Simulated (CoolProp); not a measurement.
A single-stage vapour-compression cycle with the fluid: evaporating at 219.15 K (dew point), condensing at 256.15 K (bubble point), superheat 0 K, subcooling 2 K, compressor efficiency 0.75, no pressure losses. The same conditions are run with several fluids, on thermodynamics alone (safety and materials aside).

The numbers come from the reference Helmholtz-energy equation of state of each fluid (isobutane: Bücker 2006; R142b: Lemmon 2006; R410A: Lemmon 2003; CHF3 (R23): Penoncello 2003; nitrous oxide: Lemmon 2006; R22: Kamei 1995) in CoolProp. Blends and air are pseudo-pure fits.

Rank isobutane, R142b, R410A, CHF3 (R23), nitrous oxide, R22 by cooling COP, highest first.

R142b (3.98), isobutane (3.96), R22 (3.90), R410A (3.84), nitrous oxide (3.62), CHF3 (R23) (3.60)

```
fluid          pressure ratio  discharge temperature (K)  refrigerating effect (kJ/kg)  volumetric capacity (kJ/m³)
-------------  --------------  -------------------------  ----------------------------  ---------------------------
isobutane                6.15                      278.0                           326                          140
R142b                    6.91                      289.7                           206                          120
R410A                    5.06                      301.4                           226                          830
CHF3 (R23)               3.78                      295.9                           165                         2870
nitrous oxide            3.55                      314.2                           266                         3890
R22                      5.26                      308.1                           203                          516
```
